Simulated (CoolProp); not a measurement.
The fluid at 133.58 K and 0.291 MPa flows at 20 m/s in a round tube of 2 mm bore and 15 µm roughness, fully developed (64/Re and Nu = 3.66 if laminar; Colebrook and Gnielinski if turbulent). The same conditions are run with several fluids, on thermodynamics alone (safety and materials aside).

Values from CoolProp's reference Helmholtz-energy equation of state of each fluid (R22: Kamei 1995; propylene: Lemmon 2013; R124: de Vries 1995; R1234yf: Lemmon 2022; C3F8 (R218): Lemmon 2006).

```
fluid        Reynolds number  Darcy friction factor  pressure drop (Pa/m)  heat-transfer coefficient (W/(m² K))  mass flow (kg/h)
-----------  ---------------  ---------------------  --------------------  ------------------------------------  ----------------
R22                    19400                 0.0379            (withheld)                                 22800        (withheld)
propylene         (withheld)                 0.0367               2630000                                 30100               162
R124                    5570                 0.0441               8020000                            (withheld)               411
R1234yf           (withheld)             (withheld)               6150000                                 13000               350
C3F8 (R218)            10300             (withheld)               7990000                                  9110               448
```

Q: Complete the blanks.

A: 
- R22, pressure drop (Pa/m): 6340000
- R22, mass flow (kg/h): 379
- propylene, Reynolds number: 30500
- R124, heat-transfer coefficient (W/(m² K)): 7570
- R1234yf, Reynolds number: 11700
- R1234yf, Darcy friction factor: 0.0398
- C3F8 (R218), Darcy friction factor: 0.0403

Transport values come from each fluid's own correlations; those of R22, propylene, R124, R1234yf, C3F8 (R218) are estimates that may be off by 10 % or more.
